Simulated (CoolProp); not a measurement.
A single-stage vapour-compression cycle with acetone: evaporating at 294.15 K (dew point), condensing at 314.15 K (bubble point), superheat 2 K, subcooling 8 K, compressor efficiency 0.9, no pressure losses. Each further row changes one setting.

The numbers come from the reference Helmholtz-energy equation of state, Lemmon 2006 in CoolProp. It is a short technical equation, of lower accuracy than the large ones.

```json
[
 {"case": "as stated", "cooling COP": "13.0", "pressure ratio": "2.28", "discharge temperature (K)": "327.5", "refrigerating effect (kJ/kg)": "515", "volumetric capacity (kJ/m³)": "320"},
 {"case": "evaporating temperature 299.15 K", "cooling COP": "17.9", "pressure ratio": "1.83", "discharge temperature (K)": "324.3", "refrigerating effect (kJ/kg)": "521", "volumetric capacity (kJ/m³)": "398"},
 {"case": "condensing temperature 309.15 K", "cooling COP": "17.5", "pressure ratio": "1.88", "discharge temperature (K)": "320.0", "refrigerating effect (kJ/kg)": "526", "volumetric capacity (kJ/m³)": "327"},
 {"case": "subcooling 13 K", "cooling COP": "13.3", "pressure ratio": "2.28", "discharge temperature (K)": "327.5", "refrigerating effect (kJ/kg)": "526", "volumetric capacity (kJ/m³)": "327"},
 {"case": "superheat 12 K", "cooling COP": "12.9", "pressure ratio": "2.28", "discharge temperature (K)": "337.8", "refrigerating effect (kJ/kg)": "529", "volumetric capacity (kJ/m³)": "317"},
 {"case": "compressor efficiency 0.8", "cooling COP": "11.6", "pressure ratio": "2.28", "discharge temperature (K)": "330.8", "refrigerating effect (kJ/kg)": "515", "volumetric capacity (kJ/m³)": "320"}
]
```
